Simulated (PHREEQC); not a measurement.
PHREEQC input (ion-association model, phreeqc.dat):

```
SOLUTION 1
  temp 25
  units mmol/kgw
  pH 7 charge
  S(-2) 1.6
  Na 1.6
  Cl 0.951
  Fe(2) 0.12
END
```

Output (species under 1e-08 mol/kgw left out):

```
Initial solution 1.

-----------------------------Solution composition------------------------------

	Elements           Molality       Moles

	Cl                9.510e-04   9.510e-04
	Fe(2)             1.200e-04   1.200e-04
	Na                1.600e-03   1.600e-03
	S(-2)             1.600e-03   1.600e-03

----------------------------Description of solution----------------------------

                                       pH  =   6.878      Charge balance
                                       pe  =   4.000
    Specific Conductance (µS/cm,  25°C)  = 188
                        Density (g/cm³)  =   0.99712
                               Volume (L)  =   1.00302
                        Activity of water  =   1.000
                 Ionic strength (mol/kgw)  =   1.601e-03
                       Mass of water (kg)  =   1.000e+00
                 Total alkalinity (eq/kg)  =   8.890e-04
                       Temperature (°C)  =  25.00
                  Electrical balance (eq)  =  -9.999e-16
 Percent error, 100*(Cat-|An|)/(Cat+|An|)  =  -0.00
                               Iterations  =   9
                                  Total H  = 1.110147e+02
                                  Total O  = 5.550622e+01

----------------------------Distribution of species----------------------------

                                               Log       Log       Log    mole V
   Species          Molality    Activity  Molality  Activity     Gamma  cm³/mol

   H+              1.382e-07   1.325e-07    -6.859    -6.878    -0.018      0.00
   OH-             7.988e-08   7.637e-08    -7.098    -7.117    -0.020     -4.10
   H2O             5.551e+01   9.999e-01     1.744    -0.000     0.000     18.07
Cl            9.510e-04
   Cl-             9.510e-04   9.093e-04    -3.022    -3.041    -0.019     18.08
Fe(2)         1.200e-04
   Fe(HS)2         1.118e-04   1.118e-04    -3.952    -3.951     0.000     (0)
   Fe(HS)3-        7.816e-06   7.475e-06    -5.107    -5.126    -0.019     (0)
   Fe+2            3.964e-07   3.330e-07    -6.402    -6.478    -0.076    -22.11
Na            1.600e-03
   Na+             1.600e-03   1.531e-03    -2.796    -2.815    -0.019     -1.47
S(-2)         1.600e-03
   H2S             7.109e-04   7.112e-04    -3.148    -3.148     0.000     37.16
   HS-             6.420e-04   6.138e-04    -3.192    -3.212    -0.020     20.61
   Fe(HS)2         1.118e-04   1.118e-04    -3.952    -3.951     0.000     (0)
   Fe(HS)3-        7.816e-06   7.475e-06    -5.107    -5.126    -0.019     (0)

------------------------------Saturation indices-------------------------------

  Phase               SI** log IAP   log K(298 K,   1 atm)

  FeS(ppt)          1.10     -2.81   -3.92  FeS
  H2(g)           -21.80    -24.91   -3.10  H2
  H2O(g)           -1.50     -0.00    1.50  H2O
  H2S(g)           -2.10    -10.09   -7.99  H2S
  Halite           -7.43     -5.86    1.57  NaCl
  Mackinawite       1.84     -2.81   -4.65  FeS
  O2(g)           -39.68    -42.57   -2.89  O2
  Pyrite           27.33      8.85  -18.48  FeS2
  Sulfur           13.73     18.61    4.88  S

**For a gas, SI = log10(fugacity). Fugacity = pressure * phi / 1 atm.
  For ideal gases, phi = 1.
```

This is a speciation only: nothing precipitates in the calculation. The solution is supersaturated, for example in Mackinawite, FeS(ppt), so a real one may precipitate; this is no full list. Species that the database lacks are ignored. Rows of some solids may be left out of the saturation table. The pe isn't typed and stays at its default of 4, so the indices of metals, sulfur and redox gases mean little.
